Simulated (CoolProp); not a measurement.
The fluid at 298.15 K and 0.00936 MPa is compressed adiabatically to 0.0586 MPa with isentropic efficiency 1. The same conditions are run with several fluids, on thermodynamics alone (safety and materials aside).

Model: reference Helmholtz-energy equation of state of each fluid (acetone: Lemmon 2006; trans-2-butene: Lemmon 2005; R236FA: Pan 2012; R1336mzz(Z): McLinden 2020; R125: Lemmon 2005), in CoolProp.

### Question
Rank acetone, trans-2-butene, R236FA, R1336mzz(Z), R125 by work (kJ/kg), highest first.

### Answer
trans-2-butene (87.8), acetone (85.5), R125 (40.9), R236FA (31.6), R1336mzz(Z) (29.0)

| fluid | final temperature (K) | final density (kg/m³) |
|---|---|---|
| acetone | 362.1 | 1.15 |
| trans-2-butene | 351.9 | 1.13 |
| R236FA | 336.0 | 3.23 |
| R1336mzz(Z) | 332.5 | 3.55 |
| R125 | 348.1 | 2.44 |
